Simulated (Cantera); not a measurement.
A perfectly stirred reactor is fed with CH4 : O2 : N2 = 1 : 1.25 : 4.7 (molar parts), at 8.60 bar; it is adiabatic with a 623 K inlet, and is followed from long to short residence time, starting on the burning branch (τ in s: 0.066, 0.024, 0.0088, 0.0032, 0.0012, 0.00042, 0.00015, 5.5e-05, 2e-05).

Cantera simulation using GRI-Mech 3.0 (53 species, 325 reactions); the numbers are that mechanism's predictions, not measurements.

**Question.** What does this change do: 0.14 parts H2 added?

**Answer.** 
```
quantity                                                                       before                                after
------------------------------------------------  -----------------------------------  -----------------------------------
blow-out, bracketed by the residence times tried  burning at 0.150 ms, out at 55.0 µs  burning at 0.150 ms, out at 55.0 µs
x(CH4) at τ = 66.0 ms                                                         0.00102                              0.00141
x(O2) at τ = 66.0 ms                                                          5.77e-5                              6.20e-5
x(H2O2) at τ = 66.0 ms                                                        3.42e-9                              3.63e-9
x(NO) at τ = 66.0 ms                                                          2.85e-5                              2.03e-5
x(CH2O) at τ = 66.0 ms                                                        1.64e-6                              1.68e-6
x(CH4) at τ = 1.20 ms                                                         0.00706                              0.00838
x(O2) at τ = 1.20 ms                                                          0.00223                              0.00234
x(H2O2) at τ = 1.20 ms                                                        1.39e-7                              1.50e-7
x(NO) at τ = 1.20 ms                                                          1.42e-5                              9.26e-6
x(CH2O) at τ = 1.20 ms                                                        3.30e-5                              3.19e-5
```

**Question.** What does this change do: pressure from 8.60 bar to 1.00 bar?

**Answer.** 
```csv
quantity,before,after
"blow-out, bracketed by the residence times tried","burning at 0.150 ms, out at 55.0 µs","burning at 0.420 ms, out at 0.150 ms"
x(CH4) at τ = 66.0 ms,0.00102,0.000642
x(O2) at τ = 66.0 ms,5.77e-5,0.000148
x(H2O2) at τ = 66.0 ms,3.42e-9,2.71e-9
x(NO) at τ = 66.0 ms,2.85e-5,0.000128
x(CH2O) at τ = 66.0 ms,1.64e-6,3.70e-6
x(CH4) at τ = 1.20 ms,0.00706,0.00381
x(O2) at τ = 1.20 ms,0.00223,0.00403
x(H2O2) at τ = 1.20 ms,1.39e-7,8.84e-8
x(NO) at τ = 1.20 ms,1.42e-5,5.42e-5
x(CH2O) at τ = 1.20 ms,3.30e-5,6.54e-5
```

**Question.** What does this change do: pressure from 8.60 bar to 1.01 bar?

**Answer.** 
| quantity | before | after |
|---|---|---|
| blow-out, bracketed by the residence times tried | burning at 0.150 ms, out at 55.0 µs | burning at 0.420 ms, out at 0.150 ms |
| x(CH4) at τ = 66.0 ms | 0.00102 | 0.000648 |
| x(O2) at τ = 66.0 ms | 5.77e-5 | 0.000147 |
| x(H2O2) at τ = 66.0 ms | 3.42e-9 | 2.72e-9 |
| x(NO) at τ = 66.0 ms | 2.85e-5 | 0.000127 |
| x(CH2O) at τ = 66.0 ms | 1.64e-6 | 3.69e-6 |
| x(CH4) at τ = 1.20 ms | 0.00706 | 0.00383 |
| x(O2) at τ = 1.20 ms | 0.00223 | 0.00403 |
| x(H2O2) at τ = 1.20 ms | 1.39e-7 | 8.88e-8 |
| x(NO) at τ = 1.20 ms | 1.42e-5 | 5.39e-5 |
| x(CH2O) at τ = 1.20 ms | 3.30e-5 | 6.52e-5 |
